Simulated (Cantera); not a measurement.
A perfectly stirred reactor is fed with 1.45 % C2H6, 1.65 % O2, 96.9 % N2, equivalence ratio 3.1, at 101000 Pa; it is held at 950 K, and followed from long to short residence time.

Cantera simulation using GRI-Mech 3.0 (53 species, 325 reactions); the numbers are that mechanism's predictions, not measurements.

**Question.** Predict: x(C2H6) at τ = 20.0 s; x(O2) at τ = 20.0 s; x(HCO) at τ = 20.0 s; x(H) at τ = 20.0 s; x(H2O2) at τ = 20.0 s; x(C2H6) at τ = 50.0 ms; x(O2) at τ = 50.0 ms; x(H2O2) at τ = 50.0 ms.

**Answer.** 
| Item | Value |
|---|---|
| x(C2H6) at τ = 20.0 s | 0.000998 |
| x(O2) at τ = 20.0 s | 0.000411 |
| x(HCO) at τ = 20.0 s | 1.47e-9 |
| x(H) at τ = 20.0 s | 6.63e-8 |
| x(H2O2) at τ = 20.0 s | 1.07e-6 |
| x(C2H6) at τ = 50.0 ms | 0.0145 |
| x(O2) at τ = 50.0 ms | 0.0165 |
| x(H2O2) at τ = 50.0 ms | 4.38e-9 |
